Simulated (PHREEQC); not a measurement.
Part of a PHREEQC output (ion-association model, phreeqc.dat) (species under 1e-09 mol/kgw left out):

```
Initial solution 1.

-----------------------------Solution composition------------------------------

	Elements           Molality       Moles

	F                 2.540e-02   2.540e-02
	N(-3)             2.400e-02   2.400e-02
	P                 2.100e-01   2.100e-01

----------------------------Description of solution----------------------------

                                       pH  =   1.588      Charge balance
                                       pe  =   4.000
    Specific Conductance (µS/cm,  25°C)  = 12273
                        Density (g/cm³)  =   1.01299
                               Volume (L)  =   1.00840
                        Activity of water  =   0.995
                 Ionic strength (mol/kgw)  =   5.434e-02
                       Mass of water (kg)  =   1.000e+00
                 Total alkalinity (eq/kg)  =  -2.114e-01
                       Temperature (°C)  =  25.00
                           Pressure (atm)  = 100.00
                  Electrical balance (eq)  =   4.928e-11
 Percent error, 100*(Cat-|An|)/(Cat+|An|)  =   0.00
                               Iterations  =  10
                                  Total H  = 1.117398e+02
                                  Total O  = 5.634622e+01

----------------------------Distribution of species----------------------------

                                               Log       Log       Log    mole V
   Species          Molality    Activity  Molality  Activity     Gamma  cm³/mol

   H+              3.034e-02   2.582e-02    -1.518    -1.588    -0.070      0.00
   H2O             5.551e+01   9.951e-01     1.744    -0.002     0.000     17.99
F             2.540e-02
   HF              2.441e-02   2.472e-02    -1.612    -1.607     0.005     12.70
   F-              8.360e-04   6.743e-04    -3.078    -3.171    -0.093     -0.86
   HF2-            7.503e-05   6.132e-05    -4.125    -4.212    -0.088     22.28
N(-3)         2.400e-02
   NH4+            2.400e-02   1.909e-02    -1.620    -1.719    -0.099     18.29
P             2.100e-01
   H3PO4           1.566e-01   1.585e-01    -0.805    -0.800     0.005     46.95
   H2PO4-          5.343e-02   4.406e-02    -1.272    -1.356    -0.084     33.31
   HPO4-2          2.583e-07   1.175e-07    -6.588    -6.930    -0.342      7.82

------------------------------Saturation indices-------------------------------

  Phase               SI** log IAP   log K(298 K, 100 atm)

  H2(g)           -11.22    -14.38   -3.15  H2
  H2O(g)           -1.47     -0.00    1.47  H2O
  NH3(g)          -11.14     -9.39    1.75  NH3
  O2(g)           -60.78    -63.72   -2.95  O2

**For a gas, SI = log10(fugacity). Fugacity = pressure * phi / 1 atm.
  For ideal gases, phi = 1.
```

Q: What share of the F does its main species hold, and what mean charge does dissolved F carry?

A: HF holds 96 % of the F; over all its species the charge per F is -0.04.

This is a speciation only: nothing precipitates in the calculation. Complexes and solids missing from the database can't appear. Under pressure, the constants of complexes without a molar volume in the database are unreliable. Rows of some solids may be left out of the saturation table. The pe isn't typed and stays at its default of 4, so the indices of metals, sulfur and redox gases mean little. Solids without a molar volume get a wrong pressure term in the table.
